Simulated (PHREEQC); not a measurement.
PHREEQC input (Pitzer model, pitzer.dat):

```
SOLUTION 1
  temp 25
  units mol/kgw
  pH 7 charge
  Cl 1.41
  Mg 0.53
  Na 0.35
END
```

Output (species under 1e-12 mol/kgw left out):

```
Initial solution 1.

-----------------------------Solution composition------------------------------

	Elements           Molality       Moles

	Cl                1.410e+00   1.410e+00
	Mg                5.300e-01   5.300e-01
	Na                3.500e-01   3.500e-01

----------------------------Description of solution----------------------------

                                       pH  =   6.211      Charge balance
                                       pe  =   4.000
    Specific Conductance (µS/cm,  25°C)  = 82984
                        Density (g/cm³)  =   1.05015
                               Volume (L)  =   1.01977
                        Activity of water  =   0.960
                 Ionic strength (mol/kgw)  =   1.940e+00
                       Mass of water (kg)  =   1.000e+00
                 Total alkalinity (eq/kg)  =   3.074e-16
                       Temperature (°C)  =  25.00
                  Electrical balance (eq)  =  -7.388e-14
 Percent error, 100*(Cat-|An|)/(Cat+|An|)  =  -0.00
                               Iterations  =   9
                         Gamma iterations  =   4
                      Osmotic coefficient  =   0.99460
                         Density of water  =   0.99704
                                  Total H  = 1.110124e+02
                                  Total O  = 5.550622e+01

----------------------------Distribution of species----------------------------

                                                    MacInnes  MacInnes
                                MacInnes       Log       Log       Log    mole V
   Species          Molality    Activity  Molality  Activity     Gamma  cm³/mol

   H+              5.180e-07   6.157e-07    -6.286    -6.211     0.075      0.00
   OH-             6.468e-08   1.578e-08    -7.189    -7.802    -0.613     -0.71
   H2O             5.551e+01   9.598e-01     1.744    -0.018     0.000     18.07
Cl            1.410e+00
   Cl-             1.410e+00   8.102e-01     0.149    -0.091    -0.241     19.27
Mg            5.300e-01
   Mg+2            5.300e-01   1.966e-01    -0.276    -0.706    -0.431    -19.65
   MgOH+           4.533e-07   4.757e-07    -6.344    -6.323     0.021     (0)
Na            3.500e-01
   Na+             3.500e-01   2.925e-01    -0.456    -0.534    -0.078      0.12

------------------------------Saturation indices-------------------------------

  Phase               SI** log IAP   log K(298 K,   1 atm)

  Bischofite       -5.59     -1.00    4.59  MgCl2:6H2O
  Brucite          -5.43    -16.31  -10.88  Mg(OH)2
  H2O(g)           -1.52     -0.02    1.50  H2O
  Halite           -2.21     -0.63    1.58  NaCl
  MgCl2_2H2O      -15.48     -0.92   14.56  MgCl2:2H2O
  MgCl2_4H2O       -7.94     -0.96    6.98  MgCl2:4H2O

**For a gas, SI = log10(fugacity). Fugacity = pressure * phi / 1 atm.
  For ideal gases, phi = 1.
```

This is a speciation only: nothing precipitates in the calculation. Species that the database lacks are ignored. Rows of some solids may be left out of the saturation table. The pe isn't typed and stays at its default of 4, so the indices of metals, sulfur and redox gases mean little.
